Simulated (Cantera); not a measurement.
A perfectly stirred reactor is fed with 0.710 % C2H4, 3.79 % O2, 94.7 % N2, 0.814 % H2, at 101000 Pa; it is held at 1375 K, and followed from long to short residence time.

Model: GRI-Mech 3.0 (53 species, 325 reactions), integrated in Cantera. GRI-Mech 3.0 was tuned for natural gas; its chemistry of ethylene as a main component is partial and can be far from experiment. The temperature is held fixed by assumption; the heat of reaction is taken as removed at once.

One state of this run: x C2H4 = 2.77e-5; x O2 = 0.0139; x N2O = 2.21e-7; x CO = 0.00230; x HO2 = 4.60e-6; x C2H6 = 4.51e-9; x CH3 = 2.08e-6. x: mole fraction; the columns are a selection and need not sum to one.

**Question.** Which value of τ (s) does it belong to?
A) 0.0043
B) 0.11
C) 0.24
D) 0.048

**Answer.** A, 0.0043
